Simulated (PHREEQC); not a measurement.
Consider water at 20 °C with 0.00048 mol H3AsO3, 1.3 mol NaOH and 0.00041 mol K2HPO4 per kg of water. It is in equilibrium with CO2 at log p = 0 (atm). Otherwise closed; pH follows from the charge balance.

All values are PHREEQC results (ion-association model, wateq4f.dat), not measurements.

No solid was allowed to form.

Question: What pH, activity of water does the model give?

Answer: pH 7.63; activity of water 0.960.

Question: In which forms is As present?

Answer: H3AsO3 96 %, H2AsO3- 3.8 % of the As.

Saturation is exceeded, for instance for Nahcolite; the values hold only as long as no solid forms. Ionic strength above about 0.7 mol/kgw puts this run outside the model's range. Species that the database lacks are ignored. H3PO4, which wateq4f.dat lacks, is added to it with the constant of phreeqc.dat.
